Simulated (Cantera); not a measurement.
A Cantera script and what it prints.

```python
import numpy as np
import cantera as ct

gas_names = """
    C CF CF2 CF3 CF4 CH CHF3 CH2 CH2F2 CH3 CH3F CH4 C2 C2F2 C2F4 C2H C2HF C2H2,acetylene C2H2,vinylidene
    C2H3,vinyl C2H4 C2H5 C2H6 C3 C3H3,propargyl C3H4,allene C3H4,propyne C3H4,cyclo- C3H5,allyl
    C3H6,propylene C3H6,cyclo- C3H7,n-propyl C3H7,i-propyl C3H8 C4 C4H2 C4H4,1,3-cyclo- C4H6,butadiene
    C4H6,2-butyne C4H6,cyclo- C4H8,1-butene C4H8,cis2-buten C4H8,tr2-butene C4H8,isobutene C4H8,cyclo-
    C4H9,n-butyl C4H9,i-butyl C4H9,s-butyl C4H9,t-butyl C4H10,isobutane C4H10,n-butane C5 C5H6,1,3cyclo-
    C5H8,cyclo- C5H10,1-pentene C5H10,cyclo- C5H11,pentyl C5H11,t-pentyl C5H12,n-pentane C5H12,i-pentane
    CH3C(CH3)2CH3 C6H2 C6H5,phenyl C6H6 C6H10,cyclo- C6H12,1-hexene C6H12,cyclo- C6H13,n-hexyl
    C7H7,benzyl C7H8 C7H14,1-heptene C7H15,n-heptyl C7H16,n-heptane C8H8,styrene C8H10,ethylbenz
    C8H16,1-octene C8H17,n-octyl C8H18,isooctane C8H18,n-octane C9H19,n-nonyl C10H8,naphthale
    C10H21,n-decyl C12H9,o-bipheny C12H10,bipheny F F2 H HF H2 H2F2 H3F3 H4F4 H5F5 H6F6 H7F7
""".split()
cond_names = """
    C(gr) C6H6(L) C7H8(L) C8H18(L),n-octa
""".split()


def load(file, names, dense=False):
    # The tables refer to 1 bar. Condensed volumes are neglected.
    table = {s.name: s for s in ct.Species.list_from_file(file)}
    out = []
    for n in names:
        d = dict(table[n].input_data)
        d["thermo"] = dict(d["thermo"], **{"reference-pressure": 1e5})
        if dense:
            d["equation-of-state"] = {"model": "constant-volume", "density": "1e6 g/cm^3"}
        out.append(ct.Species.from_dict(d))
    return out


gas = ct.Solution(thermo="ideal-gas", species=load("nasa_gas.yaml", gas_names))
cond = {s.name: ct.Solution(thermo="fixed-stoichiometry", species=[s], name=s.name)
        for s in load("nasa_condensed.yaml", cond_names, dense=True)}
atoms = {
    'CHF3': {'C': 1, 'H': 1, 'F': 3},
    'F2': {'F': 2},
}
top_T = {'C(gr)': 4500}  # K; cautious upper limits of use, not melting points


def equilibrate(T, P, feed):
    n = {}
    for name, mol in feed.items():
        for a, k in atoms[name].items():
            n[a] = n.get(a, 0.0) + k * mol
    gas.TPX = T, P, n
    mass = sum(n.values()) * gas.mean_molecular_weight
    gas.equilibrate("TP")
    valid = [c for c in cond.values() if c.min_temp <= T <= top_T.get(c.name, c.max_temp)]
    mix = ct.Mixture([(gas, mass / gas.mean_molecular_weight)] + [(c, 0.0) for c in valid])
    mix.T, mix.P = T, P
    mix.equilibrate("TP", solver="vcs", rtol=1e-11, max_steps=5000)
    return mix


results = []
feed = {'CHF3': 1, 'F2': 0.014}  # mol
T = 2148.15  # K
P = 1700  # Pa
mix = equilibrate(T, P, feed)
results.append((T, P, feed, dict(zip(mix.species_names, mix.species_moles))))
x = sorted(zip(gas.X, gas.species_names), reverse=True)
print(f"T = {T:g} K  P = {P:g} Pa  gas = {mix.phase_moles(0):.4g} mol")
print("   x: " + "  ".join(f"{s} {v:.3e}" for v, s in x if v > 0.001))
print("   condensed (mol): " + ("  ".join(f"{mix.phase(i).name} {mix.phase_moles(i):.4g}"
      for i in range(1, mix.n_phases) if mix.phase_moles(i) > 1e-12) or "none"))
```

It prints:

```
T = 2148.15 K  P = 1700 Pa  gas = 1.693 mol
   x: HF 5.905e-01  CF4 2.169e-01  CF2 1.245e-01  F 6.100e-02  CF3 6.484e-03
   condensed (mol): C(gr) 0.41
```

Method: chemical equilibrium by Gibbs-energy minimisation in Cantera with the NASA 1993 tables (ideal gas, pure condensed phases). Gases not in the tables: C2F6 and larger saturated fluorocarbons.
